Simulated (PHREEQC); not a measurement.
0.2 mol of Quartz (SiO2) reacts with 1 kg of water at 40 °C by the database's rate law, with 0.97 m² per mol, salt factor 1. O2 is buffered at 0.21 atm. No CO2 enters from the air. No other solid was allowed to form.

Base run: PHREEQC, ion-association model, phreeqc.dat. Each further column changes one thing. The table gives dissolved Si (mol/kgw).

| time (s) | base | surface area ten times larger | temperature from 40 to 55 °C |
|---|---|---|---|
| 700000 | 1.57e-8 | 1.57e-7 | 7.62e-8 |
| 1110000 | 2.49e-8 | 2.49e-7 | 1.21e-7 |
| 1760000 | 3.95e-8 | ? | ? |
| 4420000 | 9.91e-8 | 9.88e-7 | 4.81e-7 |
| 7000000 | 1.57e-7 | 1.56e-6 | 7.61e-7 |
| 1.11e7 | 2.49e-7 | 2.47e-6 | 1.21e-6 |
| 2.79e7 | 6.24e-7 | 6.14e-6 | 3.02e-6 |
| 4.42e7 | 9.88e-7 | 9.63e-6 | ? |
| 7.00e7 | 1.56e-6 | 1.50e-5 | ? |
| 1.11e8 | 2.47e-6 | ? | 1.18e-5 |
| 1.76e8 | 3.90e-6 | 3.52e-5 | 1.85e-5 |
| 4.42e8 | 9.63e-6 | ? | 4.40e-5 |
| 7.00e8 | 1.50e-5 | 0.000103 | ? |

Task: What belongs in the gaps?

Result: 
- 1760000, surface area ten times larger: 3.94e-7
- 1760000, temperature from 40 to 55 °C: 1.92e-7
- 4.42e7, temperature from 40 to 55 °C: 4.77e-6
- 7.00e7, temperature from 40 to 55 °C: 7.51e-6
- 1.11e8, surface area ten times larger: 2.32e-5
- 4.42e8, surface area ten times larger: 7.51e-5
- 7.00e8, temperature from 40 to 55 °C: 6.62e-5

Away from 25 °C the constants follow the database's enthalpies or fits; those with neither stay at their 25 °C values.
